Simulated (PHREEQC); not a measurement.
PHREEQC input (ion-association model, phreeqc.dat):

```
SOLUTION 1
  temp 25
  units mol/kgw
  pH 7 charge
  S(6) 0.46313
  Cu(2) 0.00013
  Fe(3) 0.062
END
```

Output (species under 1e-08 mol/kgw left out):

```
Initial solution 1.

-----------------------------Solution composition------------------------------

	Elements           Molality       Moles

	Cu(2)             1.300e-04   1.300e-04
	Fe(3)             6.200e-02   6.200e-02
	S(6)              4.631e-01   4.631e-01

----------------------------Description of solution----------------------------

                                       pH  =   0.568      Charge balance
                                       pe  =   4.000
    Specific Conductance (µS/cm,  25°C)  = 103473
                        Density (g/cm³)  =   1.03007
                               Volume (L)  =   1.01810
                        Activity of water  =   0.986
                 Ionic strength (mol/kgw)  =   5.408e-01
                       Mass of water (kg)  =   1.000e+00
                 Total alkalinity (eq/kg)  =  -8.640e-01
                       Temperature (°C)  =  25.00
                  Electrical balance (eq)  =   6.023e-12
 Percent error, 100*(Cat-|An|)/(Cat+|An|)  =   0.00
                               Iterations  =  19
                                  Total H  = 1.117525e+02
                                  Total O  = 5.735875e+01

----------------------------Distribution of species----------------------------

                                               Log       Log       Log    mole V
   Species          Molality    Activity  Molality  Activity     Gamma  cm³/mol

   H+              3.553e-01   2.707e-01    -0.449    -0.568    -0.118      0.00
   H2O             5.551e+01   9.861e-01     1.744    -0.006     0.000     18.07
Cu(2)         1.300e-04
   Cu+2            9.093e-05   2.219e-05    -4.041    -4.654    -0.612    -25.41
   CuSO4           3.907e-05   4.425e-05    -4.408    -4.354     0.054     13.09
Fe(3)         6.200e-02
   FeHSO4+2        3.526e-02   1.032e-02    -1.453    -1.986    -0.534     (0)
   FeSO4+          2.105e-02   1.424e-02    -1.677    -1.847    -0.170     (0)
   Fe(SO4)2-       4.136e-03   3.042e-03    -2.383    -2.517    -0.133     (0)
   Fe+3            1.539e-03   1.330e-04    -2.813    -3.876    -1.063     (0)
   FeOH+2          1.495e-05   3.127e-06    -4.825    -5.505    -0.680     (0)
   Fe2(OH)2+4      3.585e-08   2.633e-10    -7.445    -9.580    -2.134     (0)
S(6)          4.631e-01
   HSO4-           3.494e-01   2.570e-01    -0.457    -0.590    -0.133     40.89
   SO4-2           4.908e-02   9.766e-03    -1.309    -2.010    -0.701     17.17
   FeHSO4+2        3.526e-02   1.032e-02    -1.453    -1.986    -0.534     (0)
   FeSO4+          2.105e-02   1.424e-02    -1.677    -1.847    -0.170     (0)
   Fe(SO4)2-       4.136e-03   3.042e-03    -2.383    -2.517    -0.133     (0)
   CuSO4           3.907e-05   4.425e-05    -4.408    -4.354     0.054     13.09

------------------------------Saturation indices-------------------------------

  Phase               SI** log IAP   log K(298 K,   1 atm)

  Fe(OH)3(a)       -7.08     -2.19    4.89  Fe(OH)3
  Goethite         -1.19     -2.19   -1.00  FeOOH
  H2(g)            -9.18    -12.29   -3.10  H2
  H2O(g)           -1.51     -0.01    1.50  H2O
  Hematite         -0.36     -4.37   -4.01  Fe2O3
  O2(g)           -64.93    -67.82   -2.89  O2

**For a gas, SI = log10(fugacity). Fugacity = pressure * phi / 1 atm.
  For ideal gases, phi = 1.
```

Precipitation was switched off in this run. Species that the database lacks are ignored. Rows of some solids may be left out of the saturation table. The pe isn't typed and stays at its default of 4, so the indices of metals, sulfur and redox gases mean little. The printed conductance leaves out ions that have no diffusion coefficient in the database.
